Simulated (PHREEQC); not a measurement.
Solution (25 °C): 0.016 mol NH3, 0.00053 mol MnSO4 and 1.5 mol LiI per kg of water. Closed to the air; pH follows from the charge balance.

All values are PHREEQC results (ion-association model, wateq4f.dat), not measurements.

| Property | Result |
|---|---|
| pH | 10.59 |
| ionic strength | 1.50 mol/kgw |
| activity of water | 0.949 |
| total alkalinity | 16.0 meq/kg |

```tsv
species	molality	activity	log γ
I-	1.50	1.33	-0.051
Li+	1.50	0.984	-0.183
NH3	0.0152	0.0152	0.000
NH4+	0.000780	0.000694	-0.051
OH-	0.000665	0.000366	-0.259
Mn+2	0.000414	7.67e-5	-0.732
```

Precipitation was switched off in this run. Examples of supersaturated solids here: Pyrochroite. Others may be too. Caution: at this ionic strength the ion-association model is outside its range; a Pitzer model would be the better tool where its parameters exist. Species that the database lacks are ignored.
